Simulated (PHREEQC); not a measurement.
Consider water at 20 °C with 0.4 mol KOH, 0.00059 mol H4SiO4 and 0.00025 mol (CH3)4NCl per kg of water. Closed to the air; pH follows from the charge balance.

Model: ion-association model, phreeqc.dat, run in PHREEQC.

Q: Give the saturation index SI = log(IAP/K) of Quartz (SiO2), Chalcedony (SiO2), SiO2(a) (SiO2), Sylvite (KCl), before anything precipitates. Which could form?

A: Quartz -3.79; Chalcedony -4.24; SiO2(a) -5.10; Sylvite -5.23. All of them are undersaturated. (pH 13.59.)

(CH3)4N+ isn't in the database: it is added as a free cation with an ion size of 4 Å.
